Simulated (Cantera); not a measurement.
Cantera run:

```python
import numpy as np
import cantera as ct

gas_names = """
    NH3 H2 NO2 N2
""".split()
cond_names = """
    VO(s) VO(L) V(cr) V(L) V2O5(s) V2O5(L)
""".split()


# ... load() reads the species with a 1 bar reference pressure and builds the phases ...
species = {s.name: s for s in load("nasa_gas.yaml", gas_names) + load("nasa_condensed.yaml", cond_names)}
# Each term lists the table entries of one substance; the one whose range holds T is used.
reactions = {
    '2 NH3(g) + 4 VO = 4 V + 3 H2(g) + 2 NO2(g)':
        [(-2, ['NH3']), (-4, ['VO(s)', 'VO(L)']), (4, ['V(cr)', 'V(L)']), (3, ['H2']), (2, ['NO2'])],
    '4 V2O5 + 3 N2(g) = 8 VO + 6 NO2(g)':
        [(-4, ['V2O5(s)', 'V2O5(L)']), (-3, ['N2']), (8, ['VO(s)', 'VO(L)']), (6, ['NO2'])],
}


def pick(names, T):
    return next(species[n] for n in names if species[n].thermo.min_temp <= T <= species[n].thermo.max_temp)


results = []
for label, terms in reactions.items():
    print(label)
    print("     T/K   dH/kJ  dS/(J/K)   dG/kJ   log10 K")
    for T in [300, 823, 923, 1023, 1123, 1223]:
        used = [(nu, pick(names, T)) for nu, names in terms]
        dH = sum(nu * s.thermo.h(T) for nu, s in used) / 1e6
        dS = sum(nu * s.thermo.s(T) for nu, s in used) / 1e3
        dG = dH - T * dS / 1e3
        logK = -dG * 1e6 / (ct.gas_constant * T * np.log(10))
        results.append((label, T, dH, dS, dG, logK, [s.name for _, s in used]))
        print(f"{T:8g} {dH:8.1f} {dS:8.1f} {dG:8.1f} {logK:8.2f}")
```

It prints:

```
2 NH3(g) + 4 VO = 4 V + 3 H2(g) + 2 NO2(g)
     T/K   dH/kJ  dS/(J/K)   dG/kJ   log10 K
     300   1887.4    446.3   1753.5  -305.30
     823   1881.3    437.6   1521.2   -96.55
     923   1878.3    434.2   1477.6   -83.62
    1023   1874.8    430.5   1434.4   -73.24
    1123   1870.6    426.6   1391.5   -64.72
    1223   1866.1    422.8   1349.1   -57.62
4 V2O5 + 3 N2(g) = 8 VO + 6 NO2(g)
     T/K   dH/kJ  dS/(J/K)   dG/kJ   log10 K
     300   2953.3    656.3   2756.4  -479.93
     823   2926.6    605.6   2428.1  -154.11
     923   2922.7    601.2   2367.8  -134.00
    1023   2658.8    321.6   2329.9  -118.96
    1123   2654.1    317.1   2297.9  -106.88
    1223   2650.9    314.4   2266.4   -96.80
```

Standard-state values (1 bar) from the NASA 1993 polynomials, evaluated with Cantera. VO: taken at fixed stoichiometry. Condensed species are held in their standard states even where they would react or evaporate.
